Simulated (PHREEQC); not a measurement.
1.7 g of hydrous ferric oxide (600 m²/g; 0.2 weak and 0.005 strong sites per Fe, Dzombak-Morel constants, diffuse double layer) in 1 kg of water with 0.05 mol/kgw of an inert sodium salt and 0.0063 mol MgCl2 and 5e-05 mol ZnCl2, at 25 °C; the pH is set by adding NaOH or the inert anion's acid. Oxygen alone is held at its pressure in air (log pO2 = -0.68). CO2 from the air is kept out. Precipitation was switched off in this run.

All values are PHREEQC results (ion-association model, wateq4f.dat), not measurements.

| pH | Mg sorbed (%) | Zn sorbed (%) | surface charge σ (C/m²) |
|---|---|---|---|
| 4 | 0.0 | 0.2 | 0.308 |
| 4.5 | 0.0 | 1.5 | 0.255 |
| 5 | 0.0 | … | 0.197 |
| 6 | 0.1 | 80.1 | 0.100 |
| 6.5 | 0.5 | … | 0.066 |
| 7 | … | … | 0.044 |
| 7.5 | 10.9 | 99.9 | 0.034 |
| 8 | 20.7 | 99.9 | 0.032 |
| 9 | 30.9 | 99.8 | … |
| 9.5 | … | 98.9 | 0.030 |
| 10 | 32.7 | 90.9 | 0.030 |

Q: Some entries are withheld; supply them.

A: 
- 5, Zn sorbed (%): 10.0
- 6.5, Zn sorbed (%): 96.3
- 7, Mg sorbed (%): 3.0
- 7, Zn sorbed (%): 99.4
- 9, surface charge σ (C/m²): 0.031
- 9.5, Mg sorbed (%): 32.2

Along this series the solution becomes supersaturated in solids that the run did not let form, among them Brucite. Complexes and solids missing from the database can't appear.
